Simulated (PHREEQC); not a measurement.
PHREEQC input (Pitzer model, pitzer.dat):

```
SOLUTION 1
  temp 25
  units mol/kgw
  pH 7 charge
  Na 1.3
  S(6) 0.22
  K 2.74
  Br 2.3
END
```

Output:

```
Initial solution 1.

-----------------------------Solution composition------------------------------

	Elements           Molality       Moles

	Br                2.300e+00   2.300e+00
	K                 2.740e+00   2.740e+00
	Na                1.300e+00   1.300e+00
	S(6)              2.200e-01   2.200e-01

----------------------------Description of solution----------------------------

                                       pH  =  14.053      Charge balance
                                       pe  =   4.000
    Specific Conductance (µS/cm,  25°C)  = 280407
                        Density (g/cm³)  =   1.23596
                               Volume (L)  =   1.10362
                        Activity of water  =   0.870
                 Ionic strength (mol/kgw)  =   4.260e+00
                       Mass of water (kg)  =   1.000e+00
                 Total alkalinity (eq/kg)  =   1.300e+00
                       Temperature (°C)  =  25.00
                  Electrical balance (eq)  =  -1.042e-09
 Percent error, 100*(Cat-|An|)/(Cat+|An|)  =  -0.00
                               Iterations  =  17
                         Gamma iterations  =   5
                      Osmotic coefficient  =   0.97952
                         Density of water  =   0.99704
                                  Total H  = 1.123124e+02
                                  Total O  = 5.768622e+01

----------------------------Distribution of species----------------------------

                                                    MacInnes  MacInnes
                                MacInnes       Log       Log       Log    mole V
   Species          Molality    Activity  Molality  Activity     Gamma  cm³/mol

   OH-             1.300e+00   9.945e-01     0.114    -0.002    -0.116      2.45
   H+              8.559e-15   8.859e-15   -14.068   -14.053     0.015      0.00
   H2O             5.551e+01   8.705e-01     1.744    -0.060     0.000     18.07
Br            2.300e+00
   Br-             2.300e+00   1.327e+00     0.362     0.123    -0.239     26.03
K             2.740e+00
   K+              2.740e+00   1.710e+00     0.438     0.233    -0.205     11.36
Na            1.300e+00
   Na+             1.300e+00   8.713e-01     0.114    -0.060    -0.174      0.84
S(6)          2.200e-01
   SO4-2           2.200e-01   3.820e-03    -0.658    -2.418    -1.760     24.46
   HSO4-           6.933e-15   3.224e-15   -14.159   -14.492    -0.333     41.83

------------------------------Saturation indices-------------------------------

  Phase               SI** log IAP   log K(298 K,   1 atm)

  Arcanite         -0.07     -1.95   -1.88  K2SO4
  Glaserite        -0.39     -4.20   -3.80  NaK3(SO4)2
  H2O(g)           -1.56     -0.06    1.50  H2O
  Mirabilite       -1.90     -3.14   -1.24  Na2SO4:10H2O
  Misenite        -88.57    -99.38  -10.81  K8H6(SO4)7
  Thenardite       -2.24     -2.54   -0.30  Na2SO4

**For a gas, SI = log10(fugacity). Fugacity = pressure * phi / 1 atm.
  For ideal gases, phi = 1.
```

Precipitation was switched off in this run. In brines, pH and single-ion activities rest on the MacInnes convention. Rows of some solids may be left out of the saturation table. The pe isn't typed and stays at its default of 4, so the indices of metals, sulfur and redox gases mean little.
